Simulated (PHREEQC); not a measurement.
Part of a PHREEQC output (ion-association model, phreeqc.dat) (species under 1e-09 mol/kgw left out):

```
Initial solution 1.

-----------------------------Solution composition------------------------------

	Elements           Molality       Moles

	C(4)              5.800e-03   5.800e-03
	N(-3)             2.400e-02   2.400e-02
	Na                3.000e-03   3.000e-03

----------------------------Description of solution----------------------------

                                       pH  =   9.890      Charge balance
                                       pe  =   4.000
    Specific Conductance (µS/cm,  25°C)  = 882
                        Density (g/cm³)  =   0.99724
                               Volume (L)  =   1.00360
                        Activity of water  =   0.999
                 Ionic strength (mol/kgw)  =   9.638e-03
                       Mass of water (kg)  =   1.000e+00
                 Total alkalinity (eq/kg)  =   2.700e-02
                       Total CO2 (mol/kg)  =   5.800e-03
                       Temperature (°C)  =  25.00
                  Electrical balance (eq)  =   6.509e-17
 Percent error, 100*(Cat-|An|)/(Cat+|An|)  =   0.00
                               Iterations  =   7
                                  Total H  = 1.110932e+02
                                  Total O  = 5.552370e+01

----------------------------Distribution of species----------------------------

                                               Log       Log       Log    mole V
   Species          Molality    Activity  Molality  Activity     Gamma  cm³/mol

   OH-             8.705e-05   7.848e-05    -4.060    -4.105    -0.045     -4.04
   H2O             5.551e+01   9.994e-01     1.744    -0.000     0.000     18.07
C(4)          5.800e-03
   HCO3-           3.846e-03   3.486e-03    -2.415    -2.458    -0.043     24.77
   CO3-2           1.879e-03   1.268e-03    -2.726    -2.897    -0.171     -5.02
   NaCO3-          6.921e-05   6.252e-05    -4.160    -4.204    -0.044     -0.93
   NaHCO3          5.178e-06   5.189e-06    -5.286    -5.285     0.001      1.80
   CO2             1.009e-06   1.011e-06    -5.996    -5.995     0.001     34.43
N(-3)         2.400e-02
   NH3             1.917e-02   1.921e-02    -1.717    -1.717     0.001     24.42
   NH4+            4.834e-03   4.345e-03    -2.316    -2.362    -0.046     18.02
Na            3.000e-03
   Na+             2.926e-03   2.647e-03    -2.534    -2.577    -0.043     -1.38
   NaCO3-          6.921e-05   6.252e-05    -4.160    -4.204    -0.044     -0.93
   NaHCO3          5.178e-06   5.189e-06    -5.286    -5.285     0.001      1.80

------------------------------Saturation indices-------------------------------

  Phase               SI** log IAP   log K(298 K,   1 atm)

  CO2(g)           -4.53     -6.00   -1.47  CO2
  H2(g)           -27.83    -30.93   -3.10  H2
  H2O(g)           -1.50     -0.00    1.50  H2O
  NH3(g)           -3.51     -1.72    1.80  NH3
  O2(g)           -27.63    -30.52   -2.89  O2

**For a gas, SI = log10(fugacity). Fugacity = pressure * phi / 1 atm.
  For ideal gases, phi = 1.
```

Problem. What share of the N does its main species hold, and what mean charge does dissolved N carry?

Solution. NH3 holds 80 % of the N; over all its species the charge per N is 0.20.

Precipitation was switched off in this run. Species that the database lacks are ignored. Rows of some solids may be left out of the saturation table. The pe isn't typed and stays at its default of 4, so the indices of metals, sulfur and redox gases mean little.
